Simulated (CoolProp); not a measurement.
The fluid at 293.15 K and 0.134 MPa (gas) is heated at constant pressure to 318.5 K. The same conditions are run with several fluids, on thermodynamics alone (safety and materials aside).

The numbers come from the reference Helmholtz-energy equation of state of each fluid (ethylene: Smukala 2000; isobutene: Lemmon 2005; CH3F (R41): Lemmon 2006; 1-butene: Lemmon 2005; c-C4F8 (RC318): Platzer 1990) in CoolProp. The equations of Platzer and Polt are older, rougher fits.

### Question
Rank ethylene, isobutene, CH3F (R41), 1-butene, c-C4F8 (RC318) by heat (kJ/kg), highest first.

### Answer
isobutene (42.3), 1-butene (40.5), ethylene (39.7), CH3F (R41) (28.8), c-C4F8 (RC318) (20.4)

```tsv
fluid	final density (kg/m³)
ethylene	1.43
isobutene	2.92
CH3F (R41)	1.74
1-butene	2.92
c-C4F8 (RC318)	10.5
```
